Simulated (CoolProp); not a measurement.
A single-stage vapour-compression cycle with R1234yf: evaporating at 209.15 K (dew point), condensing at 236.15 K (bubble point), superheat 10 K, subcooling 5 K, compressor efficiency 0.6, no pressure losses. Each further row changes one setting.

The numbers come from the reference Helmholtz-energy equation of state, Lemmon 2022 in CoolProp.

| case | cooling COP | pressure ratio | discharge temperature (K) | refrigerating effect (kJ/kg) | volumetric capacity (kJ/m³) |
|---|---|---|---|---|---|
| as stated | 4.33 | 4.37 | 273.1 | 180 | 187 |
| evaporating temperature 214.15 K | 5.54 | 3.21 | 267.3 | 183 | 254 |
| condensing temperature 231.15 K | 5.41 | 3.43 | 264.2 | 186 | 193 |
| subcooling 10 K | 4.47 | 4.37 | 273.1 | 186 | 193 |
| superheat 20 K | 4.31 | 4.37 | 283.9 | 187 | 186 |
| compressor efficiency 0.5 | 3.61 | 4.37 | 282.7 | 180 | 187 |
